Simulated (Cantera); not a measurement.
An adiabatic, constant-pressure homogeneous reactor starts with CO : H₂ : CH₄ : O₂ : N₂ = 1 : 0.13 : 0.033 : 0.574 : 2.16 (molar parts), at 1650 K and 0.350 bar. Integrator tolerance rtol = 1e-08.

Model: GRI-Mech 3.0 (53 species, 325 reactions), integrated in Cantera.

```csv
quantity,before,after
time of steepest temperature rise,54.8 µs,71.9 µs
temperature at 0.900 s,2729 K,2623 K
equilibrium temperature,2729 K,2623 K
x(CO) at 0.900 s,0.137 (gas-phase equilibrium 0.137),0.0899 (gas-phase equilibrium 0.0899)
x(H₂) at 0.900 s,0.00517 (gas-phase equilibrium 0.00517),0.00341 (gas-phase equilibrium 0.00341)
x(CH₄) at 0.900 s,<1e-12 (gas-phase equilibrium <1e-12),<1e-12 (gas-phase equilibrium <1e-12)
x(H₂O₂) at 0.900 s,4.92e-8 (gas-phase equilibrium 4.92e-8),2.62e-8 (gas-phase equilibrium 2.62e-8)
x(CH₂O) at 0.900 s,9.97e-11 (gas-phase equilibrium 9.97e-11),4.30e-11 (gas-phase equilibrium 4.30e-11)
x(C₂H₂) at 0.900 s,<1e-12 (gas-phase equilibrium <1e-12),<1e-12 (gas-phase equilibrium <1e-12)
```

Question: Which change was made?
A. N2 2.16 to 3.4 parts
B. initial temperature 1650 to 1400 K
C. pressure from 0.350 bar to 1.00 bar
D. pressure from 0.350 bar to 10.0 bar

Answer: A, N2 2.16 to 3.4 parts
